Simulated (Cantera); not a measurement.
Standard-state values (1 bar) from the NASA 1993 polynomials, evaluated with Cantera. Values are per mole of reaction as written; species without (g) are pure solids or liquids, kept so even where they would boil at 1 bar.

N(g) + 2 HgO = 2 Hg(g) + NO2(g)

```csv
T (K),ΔH° (kJ),ΔS° (J/K),ΔG° (kJ),log10 K
425,-138.4,284.4,-259.3,31.87
475,-140.3,280.3,-273.4,30.07
525,…,…,…,…
575,-144.2,272.8,-301.1,27.35
625,-146.3,269.4,-314.6,26.29
675,-148.4,266.1,-328.0,25.38
725,-150.5,263.1,-341.2,24.58
775,-152.7,260.2,-354.3,23.88
825,…,…,…,…
875,-157.1,254.8,-380.0,22.69
```

Question: What belongs in the gaps?

Answer: 
- 525, ΔH° (kJ): -142.2
- 525, ΔS° (J/K): 276.4
- 525, ΔG° (kJ): -287.3
- 525, log10 K: 28.59
- 825, ΔH° (kJ): -154.9
- 825, ΔS° (J/K): 257.4
- 825, ΔG° (kJ): -367.2
- 825, log10 K: 23.25
